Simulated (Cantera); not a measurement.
Mixture: C2H4 : O2 : N2 = 1 : 5.26 : 19.8 (molar parts), equivalence ratio 0.57, at 37.0 bar, adiabatic and at constant pressure. Ignition delay is the time to a rise of 400 K.

Cantera simulation using GRI-Mech 3.0 (53 species, 325 reactions); the numbers are that mechanism's predictions, not measurements. GRI-Mech 3.0 was tuned for natural gas; its chemistry of ethylene as a main component is partial and can be far from experiment. The pressure lies above the range GRI-Mech 3.0 was tuned for (to about 10 atm).

Task: Predict: delay at 1200 K; delay at 1400 K; delay at 1600 K; delay at 1800 K; delay at 2000 K; apparent activation energy between 1900 and 2100 K.

Result: 
| Property | Value |
|---|---|
| delay at 1200 K | 1.06 ms |
| delay at 1400 K | 28.7 µs |
| delay at 1600 K | 2.12 µs |
| delay at 1800 K | 0.666 µs |
| delay at 2000 K | 0.339 µs |
| apparent activation energy between 1900 and 2100 K | 94 kJ/mol |
